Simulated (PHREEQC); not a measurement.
0.67 mol of Quartz (SiO2) reacts with 1 kg of water at 25 °C by the database's rate law, with 2 m² per mol, salt factor 1. Oxygen is held at 0.21 atm. CO2 from the air is kept out. Precipitation was switched off in this run.

All values are PHREEQC results (ion-association model, phreeqc.dat), not measurements.

```json
[
 {"time (s)": "20000", "dissolved Si (mol/kgw)": "5.45e-10", "SI of Quartz": "-5.28"},
 {"time (s)": "31700", "dissolved Si (mol/kgw)": "8.63e-10", "SI of Quartz": "-5.08"},
 {"time (s)": "50200", "dissolved Si (mol/kgw)": "1.37e-9", "SI of Quartz": "-4.88"},
 {"time (s)": "79600", "dissolved Si (mol/kgw)": "2.17e-9", "SI of Quartz": "-4.68"},
 {"time (s)": "200000", "dissolved Si (mol/kgw)": "5.45e-9", "SI of Quartz": "-4.28"},
 {"time (s)": "317000", "dissolved Si (mol/kgw)": "8.63e-9", "SI of Quartz": "-4.08"},
 {"time (s)": "502000", "dissolved Si (mol/kgw)": "1.37e-8", "SI of Quartz": "-3.88"},
 {"time (s)": "796000", "dissolved Si (mol/kgw)": "2.17e-8", "SI of Quartz": "-3.68"},
 {"time (s)": "1260000", "dissolved Si (mol/kgw)": "3.43e-8", "SI of Quartz": "-3.48"},
 {"time (s)": "2000000", "dissolved Si (mol/kgw)": "5.44e-8", "SI of Quartz": "-3.28"},
 {"time (s)": "5020000", "dissolved Si (mol/kgw)": "1.37e-7", "SI of Quartz": "-2.88"},
 {"time (s)": "7960000", "dissolved Si (mol/kgw)": "2.16e-7", "SI of Quartz": "-2.68"},
 {"time (s)": "1.26e7", "dissolved Si (mol/kgw)": "3.42e-7", "SI of Quartz": "-2.49"},
 {"time (s)": "2.00e7", "dissolved Si (mol/kgw)": "5.43e-7", "SI of Quartz": "-2.29"}
]
```

Species that the database lacks are ignored.
